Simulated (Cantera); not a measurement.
An isothermal, constant-pressure homogeneous reactor starts with 2.04 % C₂H₄, 0.613 % O₂, 97.3 % N₂, at 1450 K and 51000 Pa.

Detailed kinetics in Cantera: GRI-Mech 3.0 (53 species, 325 reactions). GRI-Mech 3.0 was tuned for natural gas; its chemistry of ethylene as a main component is partial and can be far from experiment. GRI-Mech 3.0 stops at C3 and has no aromatics, soot or wall deposition, so with more carbon than oxygen in the feed, carbon stays in small species such as C2H2 where larger ones or solid carbon would form.

Task: Predict: x(C₂H₄) at 1.00 s; x(O₂) at 1.00 s; x(CH₂O) at 1.00 s; x(C₂H₂) at 1.00 s; x(CH₃) at 1.00 s.

Result: 
```
Item                                                  Value
-----------------  ----------------------------------------
x(C₂H₄) at 1.00 s   7.00e-5 (gas-phase equilibrium 1.53e-5)
x(O₂) at 1.00 s      1.71e-7 (gas-phase equilibrium <1e-12)
x(CH₂O) at 1.00 s  3.29e-9 (gas-phase equilibrium 6.96e-11)
x(C₂H₂) at 1.00 s    0.0149 (gas-phase equilibrium 0.00247)
x(CH₃) at 1.00 s    2.87e-6 (gas-phase equilibrium 2.58e-7)
```
